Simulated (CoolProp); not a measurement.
A single-stage vapour-compression cycle with the fluid: evaporating at 234.15 K (dew point), condensing at 286.15 K (bubble point), superheat 8 K, subcooling 8 K, compressor efficiency 0.8, no pressure losses. The same conditions are run with several fluids, on thermodynamics alone (safety and materials aside).

Values from CoolProp's reference Helmholtz-energy equation of state of each fluid (R1234ze(E): Thol 2016; R143a: Lemmon and Jacobsen 2000; nitrous oxide: Lemmon 2006; R115: Lemmon 2016; R142b: Lemmon 2006; n-perfluorobutane: Gao 2022).

Rank R1234ze(E), R143a, nitrous oxide, R115, R142b, n-perfluorobutane by cooling COP, highest first.

R142b (3.14), R1234ze(E) (3.07), R143a (2.97), R115 (2.90), n-perfluorobutane (2.73), nitrous oxide (2.60)

| fluid | pressure ratio | discharge temperature (K) | refrigerating effect (kJ/kg) | volumetric capacity (kJ/m³) |
|---|---|---|---|---|
| R1234ze(E) | 8.80 | 308.6 | 156 | 350 |
| R143a | 6.18 | 315.8 | 165 | 1070 |
| nitrous oxide | 4.42 | 359.5 | 230 | 5500 |
| R115 | 6.36 | 295.5 | 87.2 | 712 |
| R142b | 9.13 | 322.3 | 192 | 244 |
| n-perfluorobutane | 10.5 | 286.2 | 67.6 | 138 |

The compression ends wet for: n-perfluorobutane.
